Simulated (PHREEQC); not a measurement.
Part of a PHREEQC output (ion-association model, phreeqc.dat) (species under 1e-09 mol/kgw left out):

```
Initial solution 1.

-----------------------------Solution composition------------------------------

	Elements           Molality       Moles

	Cl                9.600e-02   9.600e-02
	Cu(2)             3.200e-02   3.200e-02
	N(5)              6.300e-03   6.300e-03
	Na                3.200e-02   3.200e-02

----------------------------Description of solution----------------------------

                                       pH  =   2.289      Charge balance
                                       pe  =   4.000
    Specific Conductance (µS/cm,  20°C)  = 10245
                        Density (g/cm³)  =   1.00367
                               Volume (L)  =   1.00289
                        Activity of water  =   0.997
                 Ionic strength (mol/kgw)  =   1.298e-01
                       Mass of water (kg)  =   1.000e+00
                 Total alkalinity (eq/kg)  =  -6.300e-03
                       Temperature (°C)  =  20.00
                  Electrical balance (eq)  =   1.060e-09
 Percent error, 100*(Cat-|An|)/(Cat+|An|)  =   0.00
                               Iterations  =   7
                                  Total H  = 1.110187e+02
                                  Total O  = 5.552512e+01

----------------------------Distribution of species----------------------------

                                               Log       Log       Log    mole V
   Species          Molality    Activity  Molality  Activity     Gamma  cm³/mol

   H+              6.300e-03   5.141e-03    -2.201    -2.289    -0.088      0.00
   H2O             5.551e+01   9.971e-01     1.744    -0.001     0.000     18.05
Cl            9.600e-02
   Cl-             9.370e-02   7.021e-02    -1.028    -1.154    -0.125     18.20
   CuCl+           2.183e-03   1.642e-03    -2.661    -2.785    -0.124      2.38
   CuCl2           5.687e-05   5.860e-05    -4.245    -4.232     0.013     24.79
   CuCl3-          1.774e-08   1.334e-08    -7.751    -7.875    -0.124     (0)
Cu(2)         3.200e-02
   Cu+2            2.976e-02   1.114e-02    -1.526    -1.953    -0.427    -25.87
   CuCl+           2.183e-03   1.642e-03    -2.661    -2.785    -0.124      2.38
   CuCl2           5.687e-05   5.860e-05    -4.245    -4.232     0.013     24.79
   CuOH+           2.874e-08   2.162e-08    -7.541    -7.665    -0.124     (0)
   CuCl3-          1.774e-08   1.334e-08    -7.751    -7.875    -0.124     (0)
N(5)          6.300e-03
   NO3-            6.300e-03   4.622e-03    -2.201    -2.335    -0.135     29.29
Na            3.200e-02
   Na+             3.200e-02   2.471e-02    -1.495    -1.607    -0.112     -1.31

------------------------------Saturation indices-------------------------------

  Phase               SI** log IAP   log K(293 K,   1 atm)

  H2(g)           -12.62    -15.71   -3.09  H2
  H2O(g)           -1.63     -0.00    1.63  H2O
  Halite           -4.33     -2.76    1.57  NaCl
  O2(g)           -59.76    -62.61   -2.85  O2

**For a gas, SI = log10(fugacity). Fugacity = pressure * phi / 1 atm.
  For ideal gases, phi = 1.
```

### Question
What share of the Cl does its main species hold, and what mean charge does dissolved Cl carry?

### Answer
Cl- holds 98 % of the Cl; over all its species the charge per Cl is -0.95.

This is a speciation only: nothing precipitates in the calculation. Complexes and solids missing from the database can't appear. Rows of some solids may be left out of the saturation table. The pe isn't typed and stays at its default of 4, so the indices of metals, sulfur and redox gases mean little.
